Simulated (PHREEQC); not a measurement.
Model water analysis in mg/L, 20 °C, pH 6.49, pe 10.3:

```
constituent                  mg/L
-----------------------  --------
Na                        0.00785
K                          0.0127
Ca                         0.0125
Mg                        0.00261
Cl                        0.00672
S(6) as SO4               0.00742
Alkalinity as HCO3         0.0714
Cd                       0.000878
O(0) (dissolved oxygen)  0.000281
Pb                        0.00106
N(5) as NO3               0.00123
```

Valence states are taken as typed.

Model: ion-association model, phreeqc.dat, run in PHREEQC.

Q: Give the saturation index SI = log(IAP/K) of Pb(OH)2 (Pb(OH)2), Cerussite (PbCO3), Otavite (CdCO3), before anything precipitates. Which could form?

A: Pb(OH)2 -3.67; Cerussite -4.85; Otavite -5.73. All of them are undersaturated. (pH 6.49.)
